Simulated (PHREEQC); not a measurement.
Part of a PHREEQC output (ion-association model, wateq4f.dat) (species under 1e-09 mol/kgw left out):

```
Initial solution 1.

-----------------------------Solution composition------------------------------

	Elements           Molality       Moles

	K                 1.080e-03   1.080e-03
	P                 3.600e-04   3.600e-04
	Tma               5.000e-02   5.000e-02

----------------------------Description of solution----------------------------

                                       pH  =  12.608      Charge balance
                                       pe  =   4.000
                        Activity of water  =   0.998
                 Ionic strength (mol/kgw)  =   5.204e-02
                       Mass of water (kg)  =   1.000e+00
                 Total alkalinity (eq/kg)  =   5.072e-02
                       Temperature (°C)  =  25.00
                  Electrical balance (eq)  =  -3.025e-15
 Percent error, 100*(Cat-|An|)/(Cat+|An|)  =  -0.00
                               Iterations  =  10
                                  Total H  = 1.110626e+02
                                  Total O  = 5.555772e+01

----------------------------Distribution of species----------------------------

                                               Log       Log       Log    mole V
   Species          Molality    Activity  Molality  Activity     Gamma  cm³/mol

   OH-             5.006e-02   4.049e-02    -1.300    -1.393    -0.092     (0)
   H2O             5.551e+01   9.983e-01     1.744    -0.001     0.000     18.07
K             1.080e-03
   K+              1.080e-03   8.750e-04    -2.967    -3.058    -0.091     (0)
   KHPO4-          5.837e-08   4.823e-08    -7.234    -7.317    -0.083     (0)
P             3.600e-04
   PO4-3           2.983e-04   5.164e-05    -3.525    -4.287    -0.762     (0)
   HPO4-2          6.164e-05   2.827e-05    -4.210    -4.549    -0.339     (0)
   KHPO4-          5.837e-08   4.823e-08    -7.234    -7.317    -0.083     (0)
Tma           5.000e-02
   Tma+            5.000e-02   4.069e-02    -1.301    -1.391    -0.090     (0)

------------------------------Saturation indices-------------------------------

  Phase               SI** log IAP   log K(298 K,   1 atm)

  H2(g)           -33.22    -36.37   -3.15  H2
  H2O(g)           -1.51     -0.00    1.51  H2O
  O2(g)           -16.76    -19.65   -2.89  O2

**For a gas, SI = log10(fugacity). Fugacity = pressure * phi / 1 atm.
  For ideal gases, phi = 1.
```

Problem. What share of the P does its main species hold, and what mean charge does dissolved P carry?

Solution. PO4-3 holds 83 % of the P; over all its species the charge per P is -2.83.

No solid was allowed to form. Species that the database lacks are ignored. (CH3)4N+ isn't in the database: it is added as a free cation with an ion size of 4 Å. H3PO4, which wateq4f.dat lacks, is added to it with the constant of phreeqc.dat. Rows of some solids may be left out of the saturation table. The pe isn't typed and stays at its default of 4, so the indices of metals, sulfur and redox gases mean little.
